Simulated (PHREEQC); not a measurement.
A made-up water analysis in mg/L, 65 °C, pH 7.03, pe 0.3:

```tsv
constituent	mg/L
Na	64.5
K	31.7
Ca	106
Mg	20
Cl	160
S(6) as SO4	228
Alkalinity as HCO3	73.8
Sr	0.146
Ba	2.75
Mn(2)	2.52
Zn	8.18
```

Cl is adjusted to close the charge balance.
Valence states are taken as typed.

Computed with PHREEQC (ion-association model, wateq4f.dat).

No solid was allowed to form.

Q: Order these Sr species by the share of Sr that they hold, largest first: Sr+2, SrHCO3+, SrSO4.

A: Sr+2 (82 %), SrSO4 (15 %), SrHCO3+ (3.3 %)

The pH is 7.03 and the ionic strength 0.0142 mol/kgw. Saturation is exceeded, for instance for Barite, Rhodochrosite; the values hold only as long as no solid forms. Constants without temperature data keep their 25 °C values here.
